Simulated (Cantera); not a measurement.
Input (Python, Cantera) and output of one run.

```python
import numpy as np
import cantera as ct

gas_names = """
    NH3 CrO3 H2O
""".split()
cond_names = """
    Cr(cr) Cr(L) CrN(s)
""".split()


# ... load() reads the species with a 1 bar reference pressure and builds the phases ...
species = {s.name: s for s in load("nasa_gas.yaml", gas_names) + load("nasa_condensed.yaml", cond_names)}
# Each term lists the table entries of one substance; the one whose range holds T is used.
reactions = {
    '2 NH3(g) + Cr + CrO3(g) = 3 H2O(g) + 2 CrN':
        [(-2, ['NH3']), (-1, ['Cr(cr)', 'Cr(L)']), (-1, ['CrO3']), (3, ['H2O']), (2, ['CrN(s)'])],
}


def pick(names, T):
    return next(species[n] for n in names if species[n].thermo.min_temp <= T <= species[n].thermo.max_temp)


results = []
for label, terms in reactions.items():
    print(label)
    print("     T/K   dH/kJ  dS/(J/K)   dG/kJ   log10 K")
    for T in [1273, 1348, 1423, 1498, 1573, 1648]:
        used = [(nu, pick(names, T)) for nu, names in terms]
        dH = sum(nu * s.thermo.h(T) for nu, s in used) / 1e6
        dS = sum(nu * s.thermo.s(T) for nu, s in used) / 1e3
        dG = dH - T * dS / 1e3
        logK = -dG * 1e6 / (ct.gas_constant * T * np.log(10))
        results.append((label, T, dH, dS, dG, logK, [s.name for _, s in used]))
        print(f"{T:8g} {dH:8.1f} {dS:8.1f} {dG:8.1f} {logK:8.2f}")
```

Result:

```
2 NH3(g) + Cr + CrO3(g) = 3 H2O(g) + 2 CrN
     T/K   dH/kJ  dS/(J/K)   dG/kJ   log10 K
    1273   -559.7     -3.6   -555.1    22.78
    1348   -559.5     -3.5   -554.9    21.50
    1423   -559.4     -3.3   -554.6    20.36
    1498   -559.3     -3.3   -554.4    19.33
    1573   -559.2     -3.2   -554.1    18.40
    1648   -559.2     -3.3   -553.9    17.56
```

Cantera with NASA thermochemical tables; ideal gases at 1 bar, condensed phases pure. Condensed species are held in their standard states even where they would react or evaporate.
